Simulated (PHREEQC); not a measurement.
Hard or scaling water with metal-bearing waste water

Solution A (0.023 mol/kgw CaCl2 and 0.0003 mol/kgw Na2SO4) is mixed with solution B (0.0059 mol FeCl3, 0.0001 mol ZnCl2, 0.094 mol H2SO4 and 0.0093 mol NaCl per kg of water) at 25 °C; shares are by mass of water, 1 kg in all. O2 is buffered at 0.21 atm. The system is closed to CO2. The run lets Anhydrite, Goethite, Halite, Zn(OH)2(e) precipitate or redissolve, and no other solid.

The series has 11 steps of share of solution B, from 0 to 1.

The numbers come from PHREEQC with the ion-association model, phreeqc.dat.

Question: Which solids form, in which order, and at which step of the series does each first stand?

Answer: Goethite from share of solution B = 0.1 (pH 1.84), last present at share of solution B = 0.7.
